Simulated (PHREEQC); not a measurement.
Part of a PHREEQC output (ion-association model, phreeqc.dat) (species under 1e-09 mol/kgw left out):

```
Initial solution 1.

-----------------------------Solution composition------------------------------

	Elements           Molality       Moles

	Cu(2)             2.600e-04   2.600e-04
	N(5)              2.500e-03   2.500e-03
	S(6)              2.600e-04   2.600e-04

----------------------------Description of solution----------------------------

                                       pH  =   2.634      Charge balance
                                       pe  =   4.000
    Specific Conductance (µS/cm,  20°C)  = 937
                        Density (g/cm³)  =   0.99833
                               Volume (L)  =   1.00187
                        Activity of water  =   1.000
                 Ionic strength (mol/kgw)  =   3.440e-03
                       Mass of water (kg)  =   1.000e+00
                 Total alkalinity (eq/kg)  =  -2.500e-03
                       Temperature (°C)  =  20.00
                  Electrical balance (eq)  =   2.336e-17
 Percent error, 100*(Cat-|An|)/(Cat+|An|)  =   0.00
                               Iterations  =  10
                                  Total H  = 1.110149e+02
                                  Total O  = 5.551476e+01

----------------------------Distribution of species----------------------------

                                               Log       Log       Log    mole V
   Species          Molality    Activity  Molality  Activity     Gamma  cm³/mol

   H+              2.463e-03   2.324e-03    -2.608    -2.634    -0.025      0.00
   H2O             5.551e+01   9.999e-01     1.744    -0.000     0.000     18.05
Cu(2)         2.600e-04
   Cu+2            2.534e-04   1.983e-04    -3.596    -3.703    -0.106    -26.48
   CuSO4           6.601e-06   6.606e-06    -5.180    -5.180     0.000     12.42
N(5)          2.500e-03
   NO3-            2.500e-03   2.344e-03    -2.602    -2.630    -0.028     29.00
S(6)          2.600e-04
   SO4-2           2.168e-04   1.690e-04    -3.664    -3.772    -0.108     13.89
   HSO4-           3.655e-05   3.431e-05    -4.437    -4.465    -0.027     39.93
   CuSO4           6.601e-06   6.606e-06    -5.180    -5.180     0.000     12.42

------------------------------Saturation indices-------------------------------

  Phase               SI** log IAP   log K(293 K,   1 atm)

  H2(g)           -13.31    -16.40   -3.09  H2
  H2O(g)           -1.63     -0.00    1.63  H2O
  O2(g)           -58.38    -61.23   -2.85  O2

**For a gas, SI = log10(fugacity). Fugacity = pressure * phi / 1 atm.
  For ideal gases, phi = 1.
```

Task: What share of the S does its main species hold, and what mean charge does dissolved S carry?

Result: SO4-2 holds 83 % of the S; over all its species the charge per S is -1.81.

No solid was allowed to form. Rows of some solids may be left out of the saturation table. The pe isn't typed and stays at its default of 4, so the indices of metals, sulfur and redox gases mean little.
